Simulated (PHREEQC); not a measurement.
0.31 mol of Quartz (SiO2) reacts with 1 kg of water holding 0.0017 mol KCl at 80 °C by the database's rate law, with 57 m² per mol, salt factor 1. Oxygen is held at 0.21 atm. CO2 is held at log p = -1.5 (atm). Only these solids could form: Sylvite.

Model: ion-association model, phreeqc.dat, run in PHREEQC.

```
time (s)    pH  dissolved Si (mol/kgw)  SI of Quartz
--------  ----  ----------------------  ------------
1000000   4.87                 9.27e-5         -0.74
1580000   4.87                0.000138         -0.56
2510000   4.87                0.000201         -0.40
3980000   4.87                0.000280         -0.26
6310000   4.87                0.000364         -0.14
1.00e7    4.87                0.000438         -0.06
1.58e7    4.87                0.000484         -0.02
2.51e7    4.87                0.000502          0.00
3.98e7    4.87                0.000505          0.00
6.31e7    4.87                0.000505          0.00
1.00e8    4.87                0.000505          0.00
1.58e8    4.87                0.000505          0.00
2.51e8    4.87                0.000505          0.00
3.98e8    4.87                0.000505          0.00
6.31e8    4.87                0.000505          0.00
1.00e9    4.87                0.000505          0.00
```

Complexes and solids missing from the database can't appear. At this temperature some constants are extrapolated from 25 °C, and those without enthalpy data are left unchanged.
